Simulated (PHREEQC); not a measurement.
Solution A (0.15 mol TMAH, 0.0015 mol H4SiO4 and 7.2e-05 mol CuSO4 per kg of water) is mixed with solution B (0.15 mol HF, 0.0074 mol NaF and 0.00013 mol NaCl per kg of water) at 20 °C; shares are by mass of water, 1 kg in all. Oxygen is held at 0.21 atm. CO2 from the air is kept out. Precipitation was switched off in this run.

The numbers come from PHREEQC with the ion-association model, wateq4f.dat.

```tsv
share of solution B	pH	SO4-2 (mol/kgw)	Cu(OH)4-2 (mol/kgw)
0	13.20	7.20e-5	5.78e-5
0.05	13.16	6.83e-5	5.31e-5
0.15	13.05	6.11e-5	(withheld)
0.2	12.99	(withheld)	3.73e-5
0.3	12.82	5.02e-5	2.44e-5
0.35	12.69	4.65e-5	(withheld)
0.45	12.20	3.93e-5	2.61e-6
0.5	6.83	3.57e-5	0
0.55	3.89	3.19e-5	0
0.65	(withheld)	2.43e-5	0
0.7	3.07	2.05e-5	0
0.8	(withheld)	1.30e-5	0
0.85	2.63	(withheld)	0
0.95	2.33	2.79e-6	0
1	2.18	0	0
```

### Question
Fill in the missing entries.

### Answer

- 0.15, Cu(OH)4-2 (mol/kgw): 4.29e-5
- 0.2, SO4-2 (mol/kgw): 5.74e-5
- 0.35, Cu(OH)4-2 (mol/kgw): 1.69e-5
- 0.65, pH: 3.26
- 0.8, pH: 2.77
- 0.85, SO4-2 (mol/kgw): 9.44e-6

Along this series the solution becomes supersaturated in solids that the run did not let form, among them Cu(OH)2, Brochantite. (CH3)4N+ isn't in the database: it is added as a free cation with an ion size of 4 Å. wateq4f.dat counts part of the HF as a dimer, H2F2, which phreeqc.dat doesn't know; its constant is uncertain. SiF6-2 is the database's only silicon fluoride. The database's constant for dissolved Cu(OH)2 is higher than later reviews accept.
